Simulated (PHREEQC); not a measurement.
PHREEQC input (ion-association model, phreeqc.dat):

```
SOLUTION 1
  temp 20
  units mol/kgw
  pH 7 charge
  P 0.024
  N(5) 0.096
  C(4) 1 CO2(g) -3.5
END
```

Output:

```
Initial solution 1.

-----------------------------Solution composition------------------------------

	Elements           Molality       Moles

	C(4)              1.211e-05   1.211e-05  Equilibrium with CO2(g)
	N(5)              9.600e-02   9.600e-02
	P                 2.400e-02   2.400e-02

----------------------------Description of solution----------------------------

                                       pH  =   1.089      Charge balance
                                       pe  =   4.000
    Specific Conductance (µS/cm,  20°C)  = 30710
                        Density (g/cm³)  =   1.00268
                               Volume (L)  =   1.00571
                        Activity of water  =   0.996
                 Ionic strength (mol/kgw)  =   9.847e-02
                       Mass of water (kg)  =   1.000e+00
                 Total alkalinity (eq/kg)  =  -1.200e-01
                       Total CO2 (mol/kg)  =   1.211e-05
                       Temperature (°C)  =  20.00
                  Electrical balance (eq)  =  -1.044e-11
 Percent error, 100*(Cat-|An|)/(Cat+|An|)  =  -0.00
                               Iterations  =  18
                                  Total H  = 1.111804e+02
                                  Total O  = 5.589024e+01

----------------------------Distribution of species----------------------------

                                               Log       Log       Log    mole V
   Species          Molality    Activity  Molality  Activity     Gamma  cm³/mol

   H+              9.847e-02   8.145e-02    -1.007    -1.089    -0.082      0.00
   OH-             1.096e-13   8.374e-14   -12.960   -13.077    -0.117     -3.97
   H2O             5.551e+01   9.963e-01     1.744    -0.002     0.000     18.05
C(4)          1.211e-05
   CO2             1.211e-05   1.239e-05    -4.917    -4.907     0.010     34.19
   HCO3-           7.954e-11   6.288e-11   -10.099   -10.201    -0.102     24.77
   (CO2)2          2.322e-12   2.376e-12   -11.634   -11.624     0.010     68.37
   CO3-2           8.323e-20   3.252e-20   -19.080   -19.488    -0.408     -4.65
H(0)          9.659e-14
   H2              4.829e-14   4.940e-14   -13.316   -13.306     0.010     28.61
N(5)          9.600e-02
   NO3-            9.600e-02   7.261e-02    -1.018    -1.139    -0.121     29.25
O(0)          0.000e+00
   O2              0.000e+00   0.000e+00   -67.422   -67.412     0.010     29.98
P             2.400e-02
   H3PO4           2.153e-02   2.203e-02    -1.667    -1.657     0.010     47.12
   H2PO4-          2.468e-03   1.952e-03    -2.608    -2.710    -0.102     33.68
   HPO4-2          3.797e-09   1.446e-09    -8.421    -8.840    -0.419      7.87
   PO4-3           7.433e-20   7.230e-21   -19.129   -20.141    -1.012    -20.61

------------------------------Saturation indices-------------------------------

  Phase               SI** log IAP   log K(293 K,   1 atm)

  CO2(g)           -3.50     -4.91   -1.41  CO2	 Pressure   0.0 atm, phi 1.000
  H2(g)           -10.22    -13.31   -3.09  H2
  H2O(g)           -1.64     -0.00    1.63  H2O
  O2(g)           -64.56    -67.41   -2.85  O2

**For a gas, SI = log10(fugacity). Fugacity = pressure * phi / 1 atm.
  For ideal gases, phi = 1.
```

This is a speciation only: nothing precipitates in the calculation. Rows of some solids may be left out of the saturation table. The pe isn't typed and stays at its default of 4, so the indices of metals, sulfur and redox gases mean little.
